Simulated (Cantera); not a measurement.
**Carbothermic reduction: PbO + CH4 + N2 + CO**

Charge: 1 mol PbO, 0.96 mol CH4, 0.3 mol N2, 4.6 mol CO, at 1825 °C and 1.00 bar.

Cantera equilibrium calculation (NASA polynomials, part measured and part estimated; ideal gas, pure solids and liquids). Candidate condensed phases: C, C6H6, C7H8, C8H18, H2O, Pb, PbO, PbO2, Pb3O4; 139 gas species. Equilibrium is a limit: real reactors are often held back by kinetics, nucleation or transport.

```
Item                                       Result
--------------------------------------  ---------
x(CO)                                       0.631
x(H2)                                       0.215
x(Pb)                                       0.114
x(N2)                                      0.0341
x(H2O)                                    0.00285
x(CO2)                                    0.00170
x(H)                                      0.00143
x(Pb2)                                    5.24e-5
x(PbO)                                    9.67e-6
gas amount                              8.786 mol
log10 activity of Pb(l) (absent)            -1.11
log10 activity of C(graphite) (absent)      -2.42
```
